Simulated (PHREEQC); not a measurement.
Solution (70 °C): 1.4 mol LiI, 5.1e-05 mol H4SiO4 and 0.0044 mol LiOH per kg of water. Closed to the air; pH follows from the charge balance.

Model: ion-association model, wateq4f.dat, run in PHREEQC.

No solid was allowed to form.

**Question.** Order these Si species by the share of Si that they hold, largest first: H4SiO4, H2SiO4-2, H3SiO4-.

**Answer.** H3SiO4- (92 %), H4SiO4 (4.8 %), H2SiO4-2 (3.6 %)

The pH is 10.20 and the ionic strength 1.40 mol/kgw. Caution: at this ionic strength the ion-association model is outside its range; a Pitzer model would be the better tool where its parameters exist. Constants without temperature data keep their 25 °C values here.
